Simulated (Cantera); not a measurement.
An isothermal, constant-pressure homogeneous reactor starts with C₂H₆ : O₂ : N₂ = 0.014 : 0.032 : 1 (molar parts), equivalence ratio 1.5, at 1623 K and 9.87 atm. Integrator tolerance rtol = 1e-08.

Detailed kinetics in Cantera: GRI-Mech 3.0 (53 species, 325 reactions). The temperature is held fixed by assumption; the heat of reaction is taken as removed at once.

What does this change do: 0.0078 parts H2 added?


```json
[
 {"quantity": "x(C₂H₆) at 1.00 s", "before": "1.38e-8 (gas-phase equilibrium <1e-12)", "after": "3.79e-8 (gas-phase equilibrium <1e-12)"},
 {"quantity": "x(O₂) at 1.00 s", "before": "2.20e-11 (gas-phase equilibrium 2.10e-11)", "after": "1.36e-11 (gas-phase equilibrium 1.23e-11)"},
 {"quantity": "x(CO₂) at 1.00 s", "before": "0.00935 (gas-phase equilibrium 0.00914)", "after": "0.00788 (gas-phase equilibrium 0.00755)"},
 {"quantity": "x(C₂H₂) at 1.00 s", "before": "8.38e-5 (gas-phase equilibrium <1e-12)", "after": "0.000240 (gas-phase equilibrium <1e-12)"},
 {"quantity": "x(CH₂CO) at 1.00 s", "before": "4.55e-8 (gas-phase equilibrium <1e-12)", "after": "1.06e-7 (gas-phase equilibrium <1e-12)"}
]
```

What does this change do: C2H6 0.014 to 0.028 parts?


```json
[
 {"quantity": "x(C₂H₆) at 1.00 s", "before": "1.38e-8 (gas-phase equilibrium <1e-12)", "after": "6.53e-7 (gas-phase equilibrium <1e-12)"},
 {"quantity": "x(O₂) at 1.00 s", "before": "2.20e-11 (gas-phase equilibrium 2.10e-11)", "after": "<1e-12 (gas-phase equilibrium <1e-12)"},
 {"quantity": "x(CO₂) at 1.00 s", "before": "0.00935 (gas-phase equilibrium 0.00914)", "after": "0.00386 (gas-phase equilibrium 0.00130)"},
 {"quantity": "x(C₂H₂) at 1.00 s", "before": "8.38e-5 (gas-phase equilibrium <1e-12)", "after": "0.00547 (gas-phase equilibrium 4.27e-11)"},
 {"quantity": "x(CH₂CO) at 1.00 s", "before": "4.55e-8 (gas-phase equilibrium <1e-12)", "after": "8.41e-7 (gas-phase equilibrium 9.48e-12)"}
]
```

What does this change do: temperature 1623 to 1575 K?


| quantity | before | after |
|---|---|---|
| x(C₂H₆) at 1.00 s | 1.38e-8 (gas-phase equilibrium <1e-12) | 3.31e-8 (gas-phase equilibrium <1e-12) |
| x(O₂) at 1.00 s | 2.20e-11 (gas-phase equilibrium 2.10e-11) | 7.02e-12 (gas-phase equilibrium 6.43e-12) |
| x(CO₂) at 1.00 s | 0.00935 (gas-phase equilibrium 0.00914) | 0.00974 (gas-phase equilibrium 0.00938) |
| x(C₂H₂) at 1.00 s | 8.38e-5 (gas-phase equilibrium <1e-12) | 0.000154 (gas-phase equilibrium <1e-12) |
| x(CH₂CO) at 1.00 s | 4.55e-8 (gas-phase equilibrium <1e-12) | 6.91e-8 (gas-phase equilibrium <1e-12) |
